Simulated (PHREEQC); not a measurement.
# Brine: an equilibrium model

Consider water at 25 °C with 0.25 mol NaCl and 5.8e-05 mol K2SO4 per kg of water. Closed to the air; pH follows from the charge balance.

Model: ion-association model, wateq4f.dat, run in PHREEQC.

Question: Give the saturation index SI = log(IAP/K) of Mirabilite (Na2SO4:10H2O), Halite (NaCl), before anything precipitates. Which could form?

Answer: Mirabilite -5.33; Halite -3.08. All of them are undersaturated.
